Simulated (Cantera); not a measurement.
Standard-state values (1 bar) from the NASA 1993 polynomials, evaluated with Cantera. Values are per mole of reaction as written; species without (g) are pure solids or liquids, kept so even where they would boil at 1 bar.

Cl2(g) + PbF2 → 2 F(g) + PbCl2

| T (K) | ΔH° (kJ) | ΔS° (J/K) | ΔG° (kJ) | log10 K | condensed phases |
|---|---|---|---|---|---|
| 500 | 479.1 | 124.7 | 416.8 | -43.54 | PbF2(s), PbCl2(s) |
| 600 | 478.5 | 123.8 | 404.2 | -35.19 | PbF2(s), PbCl2(s) |
| 700 | [?] | [?] | [?] | [?] | PbF2(s), PbCl2(s) |
| 800 | 494.5 | 143.5 | 379.7 | -24.79 | PbF2(s), PbCl2(l) |
| 900 | [?] | [?] | [?] | [?] | PbF2(s), PbCl2(l) |
| 1000 | [?] | [?] | [?] | [?] | PbF2(s), PbCl2(l) |
| 1100 | [?] | [?] | [?] | [?] | PbF2(s), PbCl2(l) |

Problem. What belongs in the gaps?

Solution. 
- 700, ΔH° (kJ): 475.1
- 700, ΔS° (J/K): 118.6
- 700, ΔG° (kJ): 392.1
- 700, log10 K: -29.26
- 900, ΔH° (kJ): 496.3
- 900, ΔS° (J/K): 145.5
- 900, ΔG° (kJ): 365.3
- 900, log10 K: -21.20
- 1000, ΔH° (kJ): 499.0
- 1000, ΔS° (J/K): 148.4
- 1000, ΔG° (kJ): 350.6
- 1000, log10 K: -18.31
- 1100, ΔH° (kJ): 502.4
- 1100, ΔS° (J/K): 151.7
- 1100, ΔG° (kJ): 335.6
- 1100, log10 K: -15.94
